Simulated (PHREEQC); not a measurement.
Make-up at 65 °C: 0.024 mol MnSO4 and 0.0027 mol NaHCO3 per kg of water. Closed to the air; pH follows from the charge balance.

All values are PHREEQC results (ion-association model, wateq4f.dat), not measurements.

**Question.** Give the saturation index SI = log(IAP/K) of Rhodochrosite (MnCO3), Nahcolite (NaHCO3), before anything precipitates. Which could form?

**Answer.** Rhodochrosite +2.80; Nahcolite -5.39. Supersaturated: Rhodochrosite. (pH 6.88.)

Away from 25 °C the constants follow the database's enthalpies or fits; those with neither stay at their 25 °C values.

A positive SI says that a solid can form, not how fast.
